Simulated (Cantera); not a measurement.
A closed system holds: 1 mol SiH4, 0.44 mol O2, 2.5 mol H2, 0.19 mol N2O.

Method: chemical equilibrium by Gibbs-energy minimisation in Cantera with the NASA 1993 tables (ideal gas, pure condensed phases). Candidate condensed phases: H2O, Si, SiO2, Si2N2O, Si3N4; 35 gas species. Each liquid is taken as pure. Mutual solubility and eutectic melting of coexisting phases are not modelled. The tables hold silica as quartz up to 1696 K and as liquid above; real silica turns to tridymite and cristobalite and melts near 1996 K. Rates play no part.

Stable condensed phases, one row left out:

```
T in K \ P in Pa
              5     17     59    210    710   2400   8400  29000 100000
   2050       A      A      A      A      A      A      B      B      B
   1950       A      A      A      A      A      B      B      B      C
   1850       A      A      A      B      B      B      B      C      D
   1750       A      A      B      B      B      B      C      C      D
   1650       B      B      B      B      B      C      D      D      D
   1450       B      B      C      C      D      D      D      D      D
   1350       C      C      D      D      D      D      D      D      D
   1250       D      D      D      D      D      D      D      D      D
   1150       D      D      D      D      D      D      D      D      D
   1050       D      D      D      D      D      D      D      D      D
```

A: gas only; B: SiO2; C: SiO2 + Si2N2O; D: Si + SiO2 + Si2N2O.

Problem. Give the row for 1550 K.

Solution. 5: SiO2; 17: SiO2; 59: SiO2; 210: SiO2 + Si2N2O; 710: SiO2 + Si2N2O; 2400: Si + SiO2 + Si2N2O; 8400: Si + SiO2 + Si2N2O; 29000: Si + SiO2 + Si2N2O; 100000: Si + SiO2 + Si2N2O.
